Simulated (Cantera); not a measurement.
A closed system holds: 1 mol MgO, a varied amount of HCl, held at 13.3 mbar.

Cantera equilibrium calculation (NASA polynomials, part measured and part estimated; ideal gas, pure solids and liquids). Candidate condensed phases: H2O, Mg, MgCl2, MgO, Mg(OH)2; 22 gas species. Condensed phases not in the tables: MgOHCl. The numbers say what is thermodynamically allowed, not how fast it happens.

Stable condensed phases, one row left out:

```
T in K \ n(HCl) in mol
         5.7 9.7  14  18  22  26  30  34  37  41
   1750    A   B   B   B   B   B   B   B   B   B
   1550    A   A   B   B   B   B   B   B   B   B
   1450    A   A   A   A   B   B   B   B   B   B
   1350    A   A   A   A   A   A   B   B   B   B
   1250    A   A   A   A   A   A   A   A   A   A
   1150    A   A   A   A   A   A   A   A   A   A
   1050    A   A   A   A   A   A   A   A   A   A
    950    A   A   A   A   A   A   A   A   A   A
    850    C   C   C   C   C   C   C   C   C   C
```

A: MgO; B: gas only; C: MgCl2 + MgO.

Problem. Give the row for 1650 K.

Solution. 5.7: MgO; 9.7: MgO; 14: gas only; 18: gas only; 22: gas only; 26: gas only; 30: gas only; 34: gas only; 37: gas only; 41: gas only.
